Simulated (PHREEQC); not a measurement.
Predominance of Mn at 25 °C: total Mn 4e-06 mol/kgw, in an inert sodium salt; pH is set by adding NaOH or an inert acid, and the ionic strength runs from 0.10 to 0.63 mol/kgw over the map. No CO2 enters from the air. The second axis is log10 of total C(4) in mol/kgw; Mn is present as Mn(2), closed to oxygen. The run lets Rhodochrosite, Pyrochroite precipitate or redissolve, and no other solid.  Each point names the form that holds most of the Mn.

Equilibrium calculation in PHREEQC: ion-association model, wateq4f.dat.

```
log total C(4) | pH from 4 to 13 in steps of 0.75
    -1 | 1114433333322
 -1.42 | 1111133333322
 -1.83 | 1111133333322
 -2.25 | 1111113333322
 -2.67 | 1111113333222
 -3.08 | 1111111333222
  -3.5 | 1111111333222
 -3.92 | 1111111133222
 -4.33 | 1111111112222
 -4.75 | 1111111112222
 -5.17 | 1111111112222
 -5.58 | 1111111112222
    -6 | 1111111112222
```

Key: 1 = Mn+2, 2 = Pyrochroite (solid), 3 = Rhodochrosite (solid), 4 = MnHCO3+.

Phases and species missing from the database can't appear, and slow reactions may keep a real system off this map.
